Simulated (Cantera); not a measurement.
Reactions in the system N-O-Zr

Cantera with NASA thermochemical tables; ideal gases at 1 bar, condensed phases pure. Values are per mole of reaction as written; species without (g) are pure solids or liquids, kept so even where they would boil at 1 bar. ZrN: taken at fixed stoichiometry.

5 O(g) + 2 ZrN → 2 ZrO2 + N2O(g)

| T (K) | ΔH° (kJ) | ΔS° (J/K) | ΔG° (kJ) | log10 K | condensed phases |
|---|---|---|---|---|---|
| 300 | -2628.8 | -562.6 | -2460.0 | 428.31 | ZrN(s), ZrO2(monoclinic) |
| 1650 | -2629.1 | -577.6 | -1676.2 | 53.06 | ZrN(s), ZrO2(tetragonal) |
| 1675 | -2629.4 | -577.7 | -1661.7 | 51.82 | ZrN(s), ZrO2(tetragonal) |
| 1700 | -2629.7 | -577.9 | -1647.3 | 50.61 | ZrN(s), ZrO2(tetragonal) |
| 1725 | -2630.0 | -578.1 | -1632.8 | 49.44 | ZrN(s), ZrO2(tetragonal) |
| 1750 | -2630.2 | -578.2 | -1618.4 | 48.30 | ZrN(s), ZrO2(tetragonal) |

2 NO2(g) + Zr → ZrO2 + 2 NO(g)

| T (K) | ΔH° (kJ) | ΔS° (J/K) | ΔG° (kJ) | log10 K | condensed phases |
|---|---|---|---|---|---|
| 300 | -983.3 | -47.2 | -969.1 | 168.74 | Zr(α), ZrO2(monoclinic) |
| 1650 | -968.3 | -27.2 | -923.4 | 29.23 | Zr(β), ZrO2(tetragonal) |
| 1675 | -968.3 | -27.2 | -922.7 | 28.77 | Zr(β), ZrO2(tetragonal) |
| 1700 | -968.2 | -27.2 | -922.0 | 28.33 | Zr(β), ZrO2(tetragonal) |
| 1725 | -968.2 | -27.2 | -921.3 | 27.90 | Zr(β), ZrO2(tetragonal) |
| 1750 | -968.2 | -27.2 | -920.6 | 27.48 | Zr(β), ZrO2(tetragonal) |
